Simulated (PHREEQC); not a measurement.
0.17 g of hydrous ferric oxide (600 m²/g; 0.2 weak and 0.005 strong sites per Fe, Dzombak-Morel constants, diffuse double layer) in 1 kg of water with 0.05 mol/kgw of an inert sodium salt and 1.2e-06 mol/kgw CdCl2 and 0.00097 mol/kgw ZnCl2, at 25 °C; the pH is set by adding NaOH or the inert anion's acid. Oxygen is held at 0.21 atm. The system is closed to CO2. Nothing may precipitate in this run.

The series has 13 steps of pH, from 3 to 11.

Equilibrium calculation in PHREEQC: ion-association model, wateq4f.dat.

Problem. Near which pH is half of the Cd sorbed, and on which side is more sorbed?

Solution. Near pH 9.4, with more sorbed at higher pH.

Problem. At which pH does the surface charge pass through zero?

Solution. Near pH 10.4.

Along this series the solution becomes supersaturated in solids that the run did not let form, among them Zincite(c), Zn5(OH)8Cl2. Complexes and solids missing from the database can't appear. The oxide is taken as insoluble; below pH 4 it would dissolve.
